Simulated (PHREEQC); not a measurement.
Part of a PHREEQC output (ion-association model, wateq4f.dat) (species under 1e-09 mol/kgw left out):

```
Initial solution 1.

-----------------------------Solution composition------------------------------

	Elements           Molality       Moles

	Al                2.600e-02   2.600e-02
	Cl                2.300e+00   2.300e+00
	S(6)              3.900e-02   3.900e-02

----------------------------Description of solution----------------------------

                                       pH  =  -0.214      Charge balance
                                       pe  =   4.000
                        Activity of water  =   0.921
                 Ionic strength (mol/kgw)  =   2.416e+00
                       Mass of water (kg)  =   1.000e+00
                 Total alkalinity (eq/kg)  =  -2.300e+00
                       Temperature (°C)  =  20.00
                  Electrical balance (eq)  =   1.000e-11
 Percent error, 100*(Cat-|An|)/(Cat+|An|)  =   0.00
                               Iterations  =  14
                                  Total H  = 1.133124e+02
                                  Total O  = 5.566222e+01

----------------------------Distribution of species----------------------------

                                               Log       Log       Log    mole V
   Species          Molality    Activity  Molality  Activity     Gamma  cm³/mol

   H+              2.263e+00   1.637e+00     0.355     0.214    -0.141      0.00
   H2O             5.551e+01   9.213e-01     1.744    -0.036     0.000     18.05
Al            2.600e-02
   Al+3            2.493e-02   1.348e-03    -1.603    -2.870    -1.267     (0)
   AlSO4+          1.019e-03   5.879e-04    -2.992    -3.231    -0.239     (0)
   AlHSO4+2        4.767e-05   8.191e-05    -4.322    -4.087     0.235     (0)
   Al(SO4)2-       4.635e-06   2.675e-06    -5.334    -5.573    -0.239     (0)
   AlOH+2          3.740e-08   5.426e-09    -7.427    -8.266    -0.838     (0)
Cl            2.300e+00
   Cl-             2.300e+00   1.305e+00     0.362     0.115    -0.246     (0)
S(6)          3.900e-02
   HSO4-           3.651e-02   2.107e-02    -1.438    -1.676    -0.239     (0)
   SO4-2           1.417e-03   1.473e-04    -2.849    -3.832    -0.983     (0)
   AlSO4+          1.019e-03   5.879e-04    -2.992    -3.231    -0.239     (0)
   AlHSO4+2        4.767e-05   8.191e-05    -4.322    -4.087     0.235     (0)
   Al(SO4)2-       4.635e-06   2.675e-06    -5.334    -5.573    -0.239     (0)

------------------------------Saturation indices-------------------------------

  Phase               SI** log IAP   log K(293 K,   1 atm)

  Al(OH)3(a)      -14.75     -3.62   11.13  Al(OH)3
  Basaluminite    -40.51    -17.81   22.70  Al4(OH)10SO4
  Boehmite        -12.52     -3.58    8.94  AlOOH
  Diaspore        -10.77     -3.58    7.19  AlOOH
  Gibbsite        -12.01     -3.62    8.40  Al(OH)3
  H2(g)            -7.57    -10.70   -3.13  H2
  H2O(g)           -1.68     -0.04    1.64  H2O
  Jurbanite        -3.72     -6.95   -3.23  AlOHSO4
  O2(g)           -69.84    -72.69   -2.85  O2

**For a gas, SI = log10(fugacity). Fugacity = pressure * phi / 1 atm.
  For ideal gases, phi = 1.
```

Problem. What share of the Al does its main species hold, and what mean charge does dissolved Al carry?

Solution. Al+3 holds 96 % of the Al; over all its species the charge per Al is 2.92.

Precipitation was switched off in this run. The ionic strength is past about 0.7 mol/kgw, beyond the range of this activity model, so the values are rough. Species that the database lacks are ignored. Rows of some solids may be left out of the saturation table. The pe isn't typed and stays at its default of 4, so the indices of metals, sulfur and redox gases mean little.
